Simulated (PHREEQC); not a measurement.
Part of a PHREEQC output (Pitzer model, pitzer.dat) (species under 1e-09 mol/kgw left out):

```
Initial solution 1.

-----------------------------Solution composition------------------------------

	Elements           Molality       Moles

	C(4)              8.600e-04   8.600e-04
	Na                1.720e-03   1.720e-03
	Si                6.300e-04   6.300e-04

----------------------------Description of solution----------------------------

                                       pH  =  10.150      Charge balance
                                       pe  =   4.000
    Specific Conductance (µS/cm,  20°C)  = 152
                        Density (g/cm³)  =   0.99833
                               Volume (L)  =   1.00183
                        Activity of water  =   1.000
                 Ionic strength (mol/kgw)  =   2.071e-03
                       Mass of water (kg)  =   1.000e+00
                 Total alkalinity (eq/kg)  =   1.720e-03
                       Total CO2 (mol/kg)  =   8.600e-04
                       Temperature (°C)  =  20.00
                  Electrical balance (eq)  =  -2.346e-14
 Percent error, 100*(Cat-|An|)/(Cat+|An|)  =  -0.00
                               Iterations  =  11
                         Gamma iterations  =   2
                      Osmotic coefficient  =   0.98189
                         Density of water  =   0.99820
                                  Total H  = 1.110152e+02
                                  Total O  = 5.551142e+01

----------------------------Distribution of species----------------------------

                                                    MacInnes  MacInnes
                                MacInnes       Log       Log       Log    mole V
   Species          Molality    Activity  Molality  Activity     Gamma  cm³/mol

   OH-             1.016e-04   9.660e-05    -3.993    -4.015    -0.022     -4.32
   H2O             5.551e+01   9.999e-01     1.744    -0.000     0.000     18.05
C(4)          8.600e-04
   HCO3-           5.093e-04   4.937e-04    -3.293    -3.307    -0.013     24.35
   CO3-2           3.507e-04   2.865e-04    -3.455    -3.543    -0.088     -4.29
   CO2             8.228e-08   8.230e-08    -7.085    -7.085     0.000     34.19
Na            1.720e-03
   Na+             1.720e-03   1.643e-03    -2.764    -2.784    -0.020     -1.74
Si            6.300e-04
   H3SiO4-         4.072e-04   3.868e-04    -3.390    -3.412    -0.022     27.85
   H4SiO4          2.225e-04   2.225e-04    -3.653    -3.653     0.000     52.53
   H2SiO4-2        3.265e-07   2.655e-07    -6.486    -6.576    -0.090     (0)

------------------------------Saturation indices-------------------------------

  Phase               SI** log IAP   log K(293 K,   1 atm)

  Chalcedony       -0.04     -3.65   -3.61  SiO2
  CO2(g)           -5.68     -7.08   -1.41  CO2
  H2O(g)           -1.63     -0.00    1.63  H2O
  Nahcolite        -5.73    -16.48  -10.74  NaHCO3
  Natron           -8.29     -9.11   -0.82  Na2CO3:10H2O
  Quartz            0.40     -3.65   -4.05  SiO2
  SiO2(a)          -0.95     -3.65   -2.71  SiO2
  Trona           -14.20    -25.59  -11.38  Na3H(CO3)2:2H2O

**For a gas, SI = log10(fugacity). Fugacity = pressure * phi / 1 atm.
  For ideal gases, phi = 1.
```

Question: What share of the C does its main species hold, and what mean charge does dissolved C carry?

Answer: HCO3- holds 59 % of the C; over all its species the charge per C is -1.41.

Precipitation was switched off in this run. Species that the database lacks are ignored. Rows of some solids may be left out of the saturation table. The pe isn't typed and stays at its default of 4, so the indices of metals, sulfur and redox gases mean little. The printed conductance leaves out ions that have no diffusion coefficient in the database.
